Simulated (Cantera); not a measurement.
A freely propagating, adiabatic, planar premixed flame of C2H4 : O2 : N2 = 1 : 3 : 8.7 (molar parts), unburnt at 473 K and 1800 Torr; multicomponent+Soret transport, grid criteria slope 0.08 and curve 0.16, no radiation.

Computed with Cantera and GRI-Mech 3.0 (53 species, 325 reactions). GRI-Mech 3.0 was tuned for natural gas; its chemistry of ethylene as a main component is partial and can be far from experiment. Burning velocities carry a grid error of a few per cent, more on coarse grids.

Task: Predict: laminar burning velocity; thermal thickness; peak x(H); peak x(H2O2).

Result: 
- laminar burning velocity: 208 cm/s
- thermal thickness: 0.0855 mm
- peak x(H): 0.0132
- peak x(H2O2): 0.000190
